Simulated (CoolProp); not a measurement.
The fluid at 298.15 K and 0.452 MPa is compressed adiabatically to 1.8 MPa with isentropic efficiency 0.7. The same conditions are run with several fluids, on thermodynamics alone (safety and materials aside).

Model: reference Helmholtz-energy equation of state of each fluid (R152A: Outcalt 1996; R1123: Akasaka 2020; nitrogen: Span 2000; carbonyl sulfide: Lemmon 2006; normal hydrogen: Leachman 2009), in CoolProp.

```json
[
 {"fluid": "R152A", "work (kJ/kg)": "69.2", "final temperature (K)": "376.2", "final phase": "gas", "final density (kg/m³)": "46.6"},
 {"fluid": "R1123", "work (kJ/kg)": "60.0", "final temperature (K)": "373.4", "final phase": "gas", "final density (kg/m³)": "52.6"},
 {"fluid": "nitrogen", "work (kJ/kg)": "215", "final temperature (K)": "503.3", "final phase": "gas", "final density (kg/m³)": "12.0"},
 {"fluid": "carbonyl sulfide", "work (kJ/kg)": "87.6", "final temperature (K)": "425.5", "final phase": "gas", "final density (kg/m³)": "32.8"},
 {"fluid": "normal hydrogen", "work (kJ/kg)": "2990", "final temperature (K)": "504.4", "final phase": "supercritical", "final density (kg/m³)": "0.859"}
]
```
